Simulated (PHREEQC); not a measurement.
PHREEQC input (ion-association model, phreeqc.dat):

```
SOLUTION 1
  temp 25
  units mol/kgw
  pH 7 charge
  K 0.2413
  Br 0.24
  C(4) 1 CO2(g) 0
END
```

Output:

```
Initial solution 1.

-----------------------------Solution composition------------------------------

	Elements           Molality       Moles

	Br                2.400e-01   2.400e-01
	C(4)              3.337e-02   3.337e-02  Equilibrium with CO2(g)
	K                 2.413e-01   2.413e-01

----------------------------Description of solution----------------------------

                                       pH  =   4.813      Charge balance
                                       pe  =   4.000
    Specific Conductance (µS/cm,  25°C)  = 27836
                        Density (g/cm³)  =   1.01753
                               Volume (L)  =   1.01236
                        Activity of water  =   0.991
                 Ionic strength (mol/kgw)  =   2.413e-01
                       Mass of water (kg)  =   1.000e+00
                 Total alkalinity (eq/kg)  =   1.300e-03
                       Total CO2 (mol/kg)  =   3.337e-02
                       Temperature (°C)  =  25.00
                  Electrical balance (eq)  =  -1.962e-10
 Percent error, 100*(Cat-|An|)/(Cat+|An|)  =  -0.00
                               Iterations  =  10
                                  Total H  = 1.110138e+02
                                  Total O  = 5.557428e+01

----------------------------Distribution of species----------------------------

                                               Log       Log       Log    mole V
   Species          Molality    Activity  Molality  Activity     Gamma  cm³/mol

   H+              1.947e-05   1.539e-05    -4.711    -4.813    -0.102      0.00
   OH-             9.426e-10   6.519e-10    -9.026    -9.186    -0.160     -3.41
   H2O             5.551e+01   9.913e-01     1.744    -0.004     0.000     18.07
Br            2.400e-01
   Br-             2.400e-01   1.627e-01    -0.620    -0.789    -0.169     24.97
C(4)          3.337e-02
   CO2             3.201e-02   3.384e-02    -1.495    -1.471     0.024     34.43
   HCO3-           1.319e-03   9.694e-04    -2.880    -3.013    -0.134     25.67
   (CO2)2          1.988e-05   2.102e-05    -4.702    -4.677     0.024     68.87
   CO3-2           1.014e-08   2.954e-09    -7.994    -8.530    -0.536     -3.42
H(0)          3.172e-21
   H2              1.586e-21   1.677e-21   -20.800   -20.776     0.024     28.61
K             2.413e-01
   K+              2.413e-01   1.683e-01    -0.617    -0.774    -0.156      9.38
O(0)          0.000e+00
   O2              0.000e+00   0.000e+00   -50.861   -50.837     0.024     30.40

------------------------------Saturation indices-------------------------------

  Phase               SI** log IAP   log K(298 K,   1 atm)

  CO2(g)           -0.00     -1.47   -1.47  CO2	 Pressure   1.0 atm, phi 0.994
  H2(g)           -17.67    -20.78   -3.10  H2
  H2O(g)           -1.51     -0.00    1.50  H2O
  O2(g)           -47.94    -50.84   -2.89  O2

**For a gas, SI = log10(fugacity). Fugacity = pressure * phi / 1 atm.
  For ideal gases, phi = 1.
```

Precipitation was switched off in this run. Rows of some solids may be left out of the saturation table. The pe isn't typed and stays at its default of 4, so the indices of metals, sulfur and redox gases mean little.
